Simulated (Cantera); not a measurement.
An isothermal, constant-pressure homogeneous reactor starts with CH₂O : O₂ : N₂ = 0.012 : 0.0095 : 1 (molar parts), equivalence ratio 1.3, at 1600 K and 3680 Torr.

Model: GRI-Mech 3.0 (53 species, 325 reactions), integrated in Cantera.

x: mole fraction; the columns are a selection and need not sum to one.

| t (s) | x CH₂O | x O₂ | x CH₃ | x H₂O₂ | x H₂O | x CO |
|---|---|---|---|---|---|---|
| 3.00e-6 | 0.0117 | 0.00929 | 3.99e-11 | [?] | 3.72e-6 | 4.97e-5 |
| 1.05e-5 | 0.0107 | 0.00912 | 5.53e-9 | [?] | 0.000137 | 0.00100 |
| 3.70e-5 | 4.96e-6 | 0.00676 | 1.92e-8 | [?] | 0.00412 | 0.0113 |
| 0.000130 | 4.31e-10 | 0.00152 | <1e-12 | [?] | 0.00922 | 0.00636 |
| 0.000456 | 1.15e-10 | 0.000243 | <1e-12 | [?] | 0.0100 | 0.00391 |
| 0.00160 | 3.53e-11 | 1.43e-5 | <1e-12 | [?] | 0.0102 | 0.00347 |
| 0.00562 | 1.59e-11 | 7.10e-7 | <1e-12 | 1.62e-10 | 0.0103 | 0.00345 |
| 0.0197 | 1.17e-11 | 4.41e-8 | <1e-12 | 9.42e-12 | 0.0103 | 0.00346 |
| 0.0693 | 1.07e-11 | 3.41e-9 | <1e-12 | <1e-12 | 0.0103 | 0.00346 |
| 0.243 | 1.05e-11 | 6.34e-10 | <1e-12 | <1e-12 | 0.0103 | 0.00346 |
| 0.854 | 1.04e-11 | 5.37e-10 | <1e-12 | <1e-12 | 0.0103 | 0.00346 |
| 3.00 | 1.04e-11 | 5.01e-10 | <1e-12 | <1e-12 | 0.0103 | 0.00346 |

Question: Fill in the missing entries.

Answer: 
- 3.00e-6, x H₂O₂: 6.92e-7
- 1.05e-5, x H₂O₂: 8.76e-6
- 3.70e-5, x H₂O₂: 7.48e-8
- 0.000130, x H₂O₂: 1.50e-7
- 0.000456, x H₂O₂: 3.80e-8
- 0.00160, x H₂O₂: 3.16e-9
